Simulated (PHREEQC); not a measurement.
Make-up at 25 °C: 0.0079 mol CuSO4 and 0.00039 mol H2SO4 per kg of water. Closed to the air; pH follows from the charge balance.

All values are PHREEQC results (ion-association model, wateq4f.dat), not measurements.

**Question.** Give the saturation index SI = log(IAP/K) of Cu(OH)2 (Cu(OH)2), Antlerite (Cu3(OH)4SO4), Tenorite (CuO), Chalcanthite (CuSO4:5H2O), before anything precipitates. Which could form?

**Answer.** Cu(OH)2 -4.55; Antlerite -5.08; Tenorite -3.53; Chalcanthite -2.33. All of them are undersaturated. (pH 3.29.)

A positive SI says that a solid can form, not how fast.
